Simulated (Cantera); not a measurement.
**Adiabatic ignition**

An adiabatic, constant-pressure homogeneous reactor starts with 6.59 % CH₄, 13.7 % O₂, 79.7 % N₂, equivalence ratio 0.96, at 1248 K and 1.01 bar.

Detailed kinetics in Cantera: GRI-Mech 3.0 (53 species, 325 reactions).

```
t (s)     T (K)   x CH₄    x O₂   x CH₂CO    x H₂O₂    x CH₂O      x OH
--------  -----  ------  ------  --------  --------  --------  --------
2.00e-6    1248  0.0659   0.137    <1e-12  1.37e-12  2.16e-12  8.66e-12
9.28e-6    1248  0.0659   0.137    <1e-12  2.87e-11  4.94e-11  2.19e-11
4.31e-5    1248  0.0659   0.137    <1e-12  5.54e-10   1.11e-9  5.81e-11
0.000200   1248  0.0659   0.137    <1e-12   7.57e-9   2.73e-8  3.16e-10
0.000928   1248  0.0659   0.137    <1e-12   4.13e-8   1.01e-6   2.54e-9
0.00431    1248  0.0658   0.137  3.67e-10   6.07e-8   3.42e-5   1.19e-8
0.0200     1254  0.0647   0.136   2.48e-7   5.29e-7  0.000428   6.91e-8
0.0928     2427  <1e-12  0.0103    <1e-12   7.44e-8  2.56e-11   0.00592
0.431      2426  <1e-12  0.0102    <1e-12   7.39e-8  2.56e-11   0.00589
2.00       2426  <1e-12  0.0102    <1e-12   7.39e-8  2.56e-11   0.00589
```
x: mole fraction; the columns are a selection and need not sum to one.

```
Item                                                               Value
---------------------------------  -------------------------------------
time of steepest temperature rise                                34.6 ms
temperature at 2.00 s                                             2426 K
equilibrium temperature                                           2426 K
x(CH₄) at 2.00 s                   <1e-12 (gas-phase equilibrium <1e-12)
x(O₂) at 2.00 s                    0.0102 (gas-phase equilibrium 0.0102)
x(CH₂CO) at 2.00 s                 <1e-12 (gas-phase equilibrium <1e-12)
```
